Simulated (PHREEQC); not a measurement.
Consider water at 25 °C with 0.0037 mol NiCl2, 0.071 mol KNO3 and 0.12 mol ZnBr2 per kg of water. Closed to the air; pH follows from the charge balance.

Model: ion-association model, wateq4f.dat, run in PHREEQC.

### Question
Give the saturation index SI = log(IAP/K) of Zn(OH)2-a (Zn(OH)2), Zn(OH)2-e (Zn(OH)2), before anything precipitates. Which could form?

### Answer
Zn(OH)2-a -3.56; Zn(OH)2-e -2.61. All of them are undersaturated. (pH 5.21.)
